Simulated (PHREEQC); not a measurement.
PHREEQC input (Pitzer model, pitzer.dat):

```
SOLUTION 1
  temp 25
  units mol/kgw
  pH 7 charge
  C(4) 2.317
  K 4.6
  Na 0.017
END
```

Output (species under 1e-08 mol/kgw left out):

```
Initial solution 1.

-----------------------------Solution composition------------------------------

	Elements           Molality       Moles

	C(4)              2.317e+00   2.317e+00
	K                 4.600e+00   4.600e+00
	Na                1.700e-02   1.700e-02

----------------------------Description of solution----------------------------

                                       pH  =  11.942      Charge balance
                                       pe  =   4.000
    Specific Conductance (µS/cm,  25°C)  = 131309
                        Density (g/cm³)  =   1.21685
                               Volume (L)  =   1.08424
                        Activity of water  =   0.886
                 Ionic strength (mol/kgw)  =   6.914e+00
                       Mass of water (kg)  =   1.000e+00
                 Total alkalinity (eq/kg)  =   4.617e+00
                       Total CO2 (mol/kg)  =   2.317e+00
                       Temperature (°C)  =  25.00
                  Electrical balance (eq)  =  -6.500e-12
 Percent error, 100*(Cat-|An|)/(Cat+|An|)  =  -0.00
                               Iterations  =  17
                         Gamma iterations  =   4
                      Osmotic coefficient  =   0.96818
                         Density of water  =   0.99704
                                  Total H  = 1.110360e+02
                                  Total O  = 6.246051e+01

----------------------------Distribution of species----------------------------

                                                    MacInnes  MacInnes
                                MacInnes       Log       Log       Log    mole V
   Species          Molality    Activity  Molality  Activity     Gamma  cm³/mol

   OH-             3.296e-03   7.853e-03    -2.482    -2.105     0.377      5.88
   H2O             5.551e+01   8.860e-01     1.744    -0.053     0.000     18.07
C(4)          2.317e+00
   CO3-2           2.297e+00   3.769e-01     0.361    -0.424    -0.785      9.95
   HCO3-           2.030e-02   9.400e-03    -1.693    -2.027    -0.334     38.63
   CO2             1.659e-08   2.659e-08    -7.780    -7.575     0.205     34.43
K             4.600e+00
   K+              4.600e+00   2.074e+00     0.663     0.317    -0.346     12.52
Na            1.700e-02
   Na+             1.700e-02   4.423e-03    -1.770    -2.354    -0.585      1.45

------------------------------Saturation indices-------------------------------

  Phase               SI** log IAP   log K(298 K,   1 atm)

  CO2(g)           -6.11     -7.58   -1.47  CO2
  H2O(g)           -1.56     -0.05    1.50  H2O
  Kalicinite       -2.11    -12.05   -9.94  KHCO3
  Nahcolite        -3.98    -14.72  -10.74  NaHCO3
  Natron           -4.83     -5.66   -0.82  Na2CO3:10H2O
  Trona            -8.57    -19.96  -11.38  Na3H(CO3)2:2H2O

**For a gas, SI = log10(fugacity). Fugacity = pressure * phi / 1 atm.
  For ideal gases, phi = 1.
```

Precipitation was switched off in this run. In brines, pH and single-ion activities rest on the MacInnes convention. Rows of some solids may be left out of the saturation table. The pe isn't typed and stays at its default of 4, so the indices of metals, sulfur and redox gases mean little.
